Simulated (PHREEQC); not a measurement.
Ultrapure water in contact with air or piping

Model water analysis in mg/kgw, 47 °C, pH 5.89, pe 0.9:

```json
[
 {"constituent": "Na", "mg/kgw": "0.0751"},
 {"constituent": "K", "mg/kgw": "0.048"},
 {"constituent": "Ca", "mg/kgw": "0.053"},
 {"constituent": "Mg", "mg/kgw": "0.00497"},
 {"constituent": "Cl", "mg/kgw": "0.0951"},
 {"constituent": "S(6) as SO4", "mg/kgw": "0.0575"},
 {"constituent": "Alkalinity as HCO3", "mg/kgw": "0.221"},
 {"constituent": "Sr", "mg/kgw": "0.000164"},
 {"constituent": "Ba", "mg/kgw": "0.00593"},
 {"constituent": "Fe(2)", "mg/kgw": "0.000188"},
 {"constituent": "Si as SiO2", "mg/kgw": "0.000206"}
]
```

Valence states are taken as typed.

Model: ion-association model, phreeqc.dat, run in PHREEQC.

Each row changes one thing in this solution. Precipitation was switched off in this run.

| case | ionic strength (mol/kgw) | CO2 (mol/kgw) | HCO3- (mol/kgw) | CO3-2 (mol/kgw) | CaSO4 (mol/kgw) | HSO4- (mol/kgw) | SI of Barite (BaSO4) | SI of Quartz (SiO2) |
|---|---|---|---|---|---|---|---|---|
| as made | 1.10e-5 | 1.21e-5 | 4.88e-6 | 2.49e-10 | 1.59e-10 | 1.24e-10 | -3.94 | -4.79 |
| Si from 0.000206 to 0.000412 mg/kgw | 1.10e-5 | 1.21e-5 | 4.88e-6 | 2.49e-10 | 1.59e-10 | 1.24e-10 | -3.94 | -4.49 |
| pH from 5.89 to 6.19 at the same alkalinity | 1.04e-5 | 5.23e-6 | 4.20e-6 | 4.28e-10 | 1.59e-10 | ___ | -3.94 | -4.79 |
| temperature from 47 to 25 °C at the same typed pH | 1.10e-5 | 1.42e-5 | 4.91e-6 | 1.81e-10 | 1.36e-10 | 7.41e-11 | ___ | -4.48 |
| pH from 5.89 to 6.39 at the same alkalinity | 1.02e-5 | 3.08e-6 | ___ | 6.33e-10 | 1.59e-10 | 3.93e-11 | -3.94 | -4.79 |

Some entries are withheld; supply them.


- pH from 5.89 to 6.19 at the same alkalinity, HSO4- (mol/kgw): 6.24e-11
- temperature from 47 to 25 °C at the same typed pH, SI of Barite (BaSO4): -3.76
- pH from 5.89 to 6.39 at the same alkalinity, HCO3- (mol/kgw): 3.92e-6

Species that the database lacks are ignored. Constants without temperature data keep their 25 °C values here.
